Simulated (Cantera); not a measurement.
What does this Cantera script print?

```python
import numpy as np
import cantera as ct

gas_names = """
    Hg OH H2
""".split()
cond_names = """
    HgO(s)
""".split()


# ... load() reads the species with a 1 bar reference pressure and builds the phases ...
species = {s.name: s for s in load("nasa_gas.yaml", gas_names) + load("nasa_condensed.yaml", cond_names)}
# Each term lists the table entries of one substance; the one whose range holds T is used.
reactions = {
    '2 Hg(g) + 2 OH(g) = 2 HgO + H2(g)':
        [(-2, ['Hg']), (-2, ['OH']), (2, ['HgO(s)']), (1, ['H2'])],
}


def pick(names, T):
    return next(species[n] for n in names if species[n].thermo.min_temp <= T <= species[n].thermo.max_temp)


results = []
for label, terms in reactions.items():
    print(label)
    print("     T/K   dH/kJ  dS/(J/K)   dG/kJ   log10 K")
    for T in [300, 350, 425, 500, 575, 650, 725, 800, 875, 950]:
        used = [(nu, pick(names, T)) for nu, names in terms]
        dH = sum(nu * s.thermo.h(T) for nu, s in used) / 1e6
        dS = sum(nu * s.thermo.s(T) for nu, s in used) / 1e3
        dG = dH - T * dS / 1e3
        logK = -dG * 1e6 / (ct.gas_constant * T * np.log(10))
        results.append((label, T, dH, dS, dG, logK, [s.name for _, s in used]))
        print(f"{T:8g} {dH:8.1f} {dS:8.1f} {dG:8.1f} {logK:8.2f}")
```

Output:

```
2 Hg(g) + 2 OH(g) = 2 HgO + H2(g)
     T/K   dH/kJ  dS/(J/K)   dG/kJ   log10 K
     300   -383.0   -446.1   -249.2    43.38
     350   -382.1   -443.2   -226.9    33.87
     425   -380.3   -438.6   -193.9    23.83
     500   -378.1   -433.8   -161.2    16.83
     575   -375.5   -429.1   -128.8    11.70
     650   -372.7   -424.5    -96.8     7.78
     725   -369.7   -420.1    -65.1     4.69
     800   -366.5   -415.9    -33.8     2.20
     875   -363.2   -412.0     -2.7     0.16
     950   -359.8   -408.3     28.0    -1.54
```

Standard-state values (1 bar) from the NASA 1993 polynomials, evaluated with Cantera. Condensed species are held in their standard states even where they would react or evaporate.
